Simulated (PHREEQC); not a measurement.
Make-up at 65 °C: 0.0022 mol HNO3, 3.7e-06 mol H4SiO4 and 0.0075 mol CuSO4 per kg of water. Closed to the air; pH follows from the charge balance.

Equilibrium calculation in PHREEQC: ion-association model, phreeqc.dat.

Task: Give the saturation index SI = log(IAP/K) of SiO2(a) (SiO2), Quartz (SiO2), Chalcedony (SiO2), before anything precipitates. Which could form?

Result: SiO2(a) -3.01; Quartz -1.97; Chalcedony -2.29. All of them are undersaturated. (pH 2.94.)

Away from 25 °C the constants follow the database's enthalpies or fits; those with neither stay at their 25 °C values.
